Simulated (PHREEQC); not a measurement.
Acid mine or pickling water (model solution)

A made-up water analysis in mg/L, 65 °C, pH 4.13, pe 8.3: Na 225; K 4.13; Ca 43.2; Mg 53.3; Cl 58; S(6) as SO4 729; Cu(2) 3.15; Cd 2.05; Sr 25.4; Br 0.351; Fe(3) 5.14.

Valence states are taken as typed.

The numbers come from PHREEQC with the ion-association model, wateq4f.dat.

```json
{
  "ionic_strength": "0.0215 mol/kgw",
  "total_alkalinity": "-0.164 meq/kg",
  "charge_balance_error": "2.1 %"
}
```

```
species   molality  activity   log γ
--------  --------  --------  ------
Na+        0.00961   0.00825  -0.066
SO4-2      0.00575   0.00315  -0.261
Cl-        0.00164   0.00140  -0.069
MgSO4      0.00111   0.00112   0.002
Mg+2       0.00108  0.000609  -0.250
Ca+2      0.000728  0.000403  -0.256
CaSO4     0.000351  0.000353   0.002
Sr+2      0.000191  0.000107  -0.255
NaSO4-    0.000189  0.000163  -0.064
K+        0.000102   8.67e-5  -0.069
SrSO4      9.88e-5   9.93e-5   0.002
H+         8.44e-5   7.41e-5  -0.056
Fe(OH)2+   8.33e-5   7.19e-5  -0.064
HSO4-      7.14e-5   6.13e-5  -0.066
```

Precipitation was switched off in this run. Examples of supersaturated solids here: Jarosite-K, Celestite. Others may be too. Constants without temperature data keep their 25 °C values here.
